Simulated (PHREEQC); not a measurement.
Model water analysis in mmol/kgw, 25 °C, pH 3.32: Na 95.4; K 7.44; Ca 0.468; Mg 18.4; Cl 17.1; S(6) 63; B 0.896; Ba 0.02.

Cl is adjusted to close the charge balance.
Valence states are taken as typed.

Equilibrium calculation in PHREEQC: Pitzer model, pitzer.dat.

No solid was allowed to form.

Question: Estimate the specific conductance.

Answer: specific conductance 12600 µS/cm.

Question: In which forms is S present?

Answer: SO4-2 99 %, HSO4- 1.4 % of the S.

Saturation is exceeded, for instance for Barite; the values hold only as long as no solid forms.
